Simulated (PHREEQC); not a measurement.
Part of a PHREEQC output (ion-association model, wateq4f.dat) (species under 1e-09 mol/kgw left out):

```
Initial solution 1.

-----------------------------Solution composition------------------------------

	Elements           Molality       Moles

	Cl                2.100e-03   2.100e-03
	Cu(2)             1.206e-01   1.206e-01
	S(6)              1.200e-01   1.200e-01

----------------------------Description of solution----------------------------

                                       pH  =   3.740      Charge balance
                                       pe  =   4.000
                        Activity of water  =   0.997
                 Ionic strength (mol/kgw)  =   2.373e-01
                       Mass of water (kg)  =   1.000e+00
                 Total alkalinity (eq/kg)  =  -9.200e-04
                       Temperature (°C)  =  52.00
                  Electrical balance (eq)  =  -2.172e-14
 Percent error, 100*(Cat-|An|)/(Cat+|An|)  =  -0.00
                               Iterations  =   9
                                  Total H  = 1.110134e+02
                                  Total O  = 5.598625e+01

----------------------------Distribution of species----------------------------

                                               Log       Log       Log    mole V
   Species          Molality    Activity  Molality  Activity     Gamma  cm³/mol

   H+              2.323e-04   1.818e-04    -3.634    -3.740    -0.106      0.00
   H2O             5.551e+01   9.969e-01     1.744    -0.001     0.000     18.25
Cl            2.100e-03
   Cl-             1.815e-03   1.246e-03    -2.741    -2.904    -0.163     (0)
   CuCl+           2.849e-04   1.977e-04    -3.545    -3.704    -0.159     (0)
   CuCl2           1.638e-07   1.730e-07    -6.786    -6.762     0.024     (0)
Cu(2)         1.206e-01
   CuSO4           6.084e-02   6.426e-02    -1.216    -1.192     0.024     (0)
   Cu+2            5.943e-02   1.754e-02    -1.226    -1.756    -0.530     (0)
   CuCl+           2.849e-04   1.977e-04    -3.545    -3.704    -0.159     (0)
   Cu2(OH)2+2      1.679e-05   4.726e-06    -4.775    -5.326    -0.550     (0)
   CuOH+           1.385e-06   9.615e-07    -5.858    -6.017    -0.159     (0)
   CuCl2           1.638e-07   1.730e-07    -6.786    -6.762     0.024     (0)
   Cu(OH)2         1.043e-08   1.101e-08    -7.982    -7.958     0.024     (0)
S(6)          1.200e-01
   CuSO4           6.084e-02   6.426e-02    -1.216    -1.192     0.024     (0)
   SO4-2           5.844e-02   1.513e-02    -1.233    -1.820    -0.587     (0)
   HSO4-           7.227e-04   5.103e-04    -3.141    -3.292    -0.151     (0)

------------------------------Saturation indices-------------------------------

  Phase               SI** log IAP   log K(325 K,   1 atm)

  Antlerite        -0.42      7.87    8.29  Cu3(OH)4SO4
  Atacamite        -1.40      4.80    6.20  Cu2(OH)3Cl
  Brochantite      -1.75     13.59   15.34  Cu4(OH)6SO4
  Chalcanthite     -1.03     -3.58   -2.55  CuSO4:5H2O
  Cu(OH)2          -1.99      5.72    7.71  Cu(OH)2
  CuOCuSO4         -7.22      2.15    9.36  CuO:CuSO4
  CuSO4            -5.48     -3.58    1.91  CuSO4
  H2(g)           -15.48    -18.74   -3.26  H2
  H2O(g)           -0.87     -0.00    0.87  H2O
  Langite          -0.79     13.59   14.38  Cu4(OH)6SO4:H2O
  Melanothallite  -10.54     -7.56    2.98  CuCl2
  O2(g)           -43.88    -46.92   -3.04  O2
  Tenorite         -0.97      5.72    6.69  CuO

**For a gas, SI = log10(fugacity). Fugacity = pressure * phi / 1 atm.
  For ideal gases, phi = 1.
```

Q: What share of the Cu does its main species hold, and what mean charge does dissolved Cu carry?

A: CuSO4 holds 50 % of the Cu; over all its species the charge per Cu is 0.99.

No solid was allowed to form. Species that the database lacks are ignored. Away from 25 °C the constants follow the database's enthalpies or fits; those with neither stay at their 25 °C values. Rows of some solids may be left out of the saturation table. The pe isn't typed and stays at its default of 4, so the indices of metals, sulfur and redox gases mean little. Solids whose constants lack an enthalpy keep their 25 °C log K in the table.
